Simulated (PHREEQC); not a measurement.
Part of a PHREEQC output (ion-association model, phreeqc.dat) (species under 1e-09 mol/kgw left out):

```
Initial solution 1.

-----------------------------Solution composition------------------------------

	Elements           Molality       Moles

	P                 2.300e-01   2.300e-01

----------------------------Description of solution----------------------------

                                       pH  =   1.484      Charge balance
                                       pe  =   4.000
    Specific Conductance (µS/cm,  45°C)  = 19121
                        Density (g/cm³)  =   1.00210
                               Volume (L)  =   1.02040
                        Activity of water  =   0.995
                 Ionic strength (mol/kgw)  =   3.818e-02
                       Mass of water (kg)  =   1.000e+00
                 Total alkalinity (eq/kg)  =  -2.300e-01
                       Temperature (°C)  =  45.00
                  Electrical balance (eq)  =   9.786e-17
 Percent error, 100*(Cat-|An|)/(Cat+|An|)  =   0.00
                               Iterations  =  11
                                  Total H  = 1.117024e+02
                                  Total O  = 5.642622e+01

----------------------------Distribution of species----------------------------

                                               Log       Log       Log    mole V
   Species          Molality    Activity  Molality  Activity     Gamma  cm³/mol

   H+              3.818e-02   3.285e-02    -1.418    -1.484    -0.065      0.00
   H2O             5.551e+01   9.954e-01     1.744    -0.002     0.000     18.19
P             2.300e-01
   H3PO4           1.918e-01   1.935e-01    -0.717    -0.713     0.004     48.25
   H2PO4-          3.818e-02   3.200e-02    -1.418    -1.495    -0.077     32.92
   HPO4-2          1.379e-07   6.719e-08    -6.860    -7.173    -0.312      6.50

------------------------------Saturation indices-------------------------------

  Phase               SI** log IAP   log K(318 K,   1 atm)

  H2(g)           -11.07    -14.20   -3.13  H2
  H2O(g)           -1.03     -0.00    1.03  H2O
  O2(g)           -54.93    -57.94   -3.01  O2

**For a gas, SI = log10(fugacity). Fugacity = pressure * phi / 1 atm.
  For ideal gases, phi = 1.
```

What share of the P does its main species hold, and what mean charge does dissolved P carry?

H3PO4 holds 83 % of the P; over all its species the charge per P is -0.17.

Precipitation was switched off in this run. Species that the database lacks are ignored. At this temperature some constants are extrapolated from 25 °C, and those without enthalpy data are left unchanged. Rows of some solids may be left out of the saturation table. The pe isn't typed and stays at its default of 4, so the indices of metals, sulfur and redox gases mean little. Solids whose constants lack an enthalpy keep their 25 °C log K in the table.
